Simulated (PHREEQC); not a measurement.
Predominance of Fe at 10 °C: total Fe 9e-06 mol/kgw, in an inert sodium salt; pH is set by adding NaOH or an inert acid, and the ionic strength runs from 0.10 to 0.23 mol/kgw over the map. No CO2 enters from the air. The second axis is log10 of total F in mol/kgw; Fe is present as Fe(3), under 0.21 atm of O2. Solids allowed: Hematite. Others were left out.  Each point names the form that holds most of the Fe.

Equilibrium calculation in PHREEQC: ion-association model, wateq4f.dat.

```
log total F | pH from 1 to 9 in steps of 0.5
  -2.6 | C  C  D  D  A  A  A  A  A  A  A  A  A  A  A  A  A
  -3.1 | C  C  C  A  A  A  A  A  A  A  A  A  A  A  A  A  A
  -3.6 | C  C  A  A  A  A  A  A  A  A  A  A  A  A  A  A  A
  -4.1 | B  C  A  A  A  A  A  A  A  A  A  A  A  A  A  A  A
  -4.6 | B  B  A  A  A  A  A  A  A  A  A  A  A  A  A  A  A
  -5.1 | B  B  A  A  A  A  A  A  A  A  A  A  A  A  A  A  A
  -5.6 | B  B  A  A  A  A  A  A  A  A  A  A  A  A  A  A  A
  -6.1 | B  B  A  A  A  A  A  A  A  A  A  A  A  A  A  A  A
  -6.6 | B  B  A  A  A  A  A  A  A  A  A  A  A  A  A  A  A
  -7.1 | B  B  A  A  A  A  A  A  A  A  A  A  A  A  A  A  A
  -7.6 | B  B  A  A  A  A  A  A  A  A  A  A  A  A  A  A  A
  -8.1 | B  B  A  A  A  A  A  A  A  A  A  A  A  A  A  A  A
  -8.6 | B  B  A  A  A  A  A  A  A  A  A  A  A  A  A  A  A
```

Key: A = Hematite (solid), B = Fe+3, C = FeF+2, D = FeF2+.

Phases and species missing from the database can't appear, and slow reactions may keep a real system off this map. At this temperature some constants are extrapolated from 25 °C, and those without enthalpy data are left unchanged. Fluoro complexes past AlF4- and FeF3 are missing from the database.
